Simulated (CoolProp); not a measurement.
CHF3 (R23) at 397.93 K and 0.432 MPa flows at 24 m/s in a round tube of 100 mm bore and 1.5 µm roughness, fully developed (64/Re and Nu = 3.66 if laminar; Colebrook and Gnielinski if turbulent). Each further row changes one setting.

Values from CoolProp's reference Helmholtz-energy equation of state, Penoncello 2003.

| case | Reynolds number | Darcy friction factor | pressure drop (Pa/m) | heat-transfer coefficient (W/(m² K)) | mass flow (kg/h) |
|---|---|---|---|---|---|
| as stated | 1140000 | 0.0117 | 313 | 298 | 6280 |
| velocity 48 m/s | 2290000 | 0.0107 | 1140 | 542 | 12600 |
| diameter 200 mm | 2290000 | 0.0104 | 139 | 264 | 25100 |

Viscosity comes from a separate model (Shan 2000). Thermal conductivity comes from a separate model (Shan 2000).
